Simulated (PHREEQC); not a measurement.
NaOH is added in steps, without added water, to 1 kg of water holding 5.5 mmol/kgw CdSO4, 0.09 mmol/kgw NaCl and 6 mmol/kgw HCl, at 25 °C. O2 is buffered at 0.21 atm. CO2 from the air is kept out. No solid was allowed to form.

Base run: PHREEQC, ion-association model, wateq4f.dat. Each further column changes one thing. The table gives Cd+2 (mol/kgw).

```csv
NaOH added (mol),base,Davies equation for every ion,all activity coefficients set to 1,metal-ligand complexes left out
0,0.00339,0.00340,0.00249,0.00550
0.00465,0.00330,0.00330,0.00232,0.00550
0.0093,0.00161,0.00161,0.00104,0.00303
0.01395,0.000334,0.000334,0.000185,0.000873
0.01705,6.82e-5,6.77e-5,3.18e-5,0.000163
0.0217,1.00e-5,9.93e-6,4.00e-6,1.30e-5
0.02635,3.34e-6,3.29e-6,1.23e-6,3.75e-6
0.031,1.62e-6,1.59e-6,5.59e-7,1.73e-6
```

In at least one series the solution becomes supersaturated in solids that the run did not let form, among them Cd(OH)2, CdOHCl.
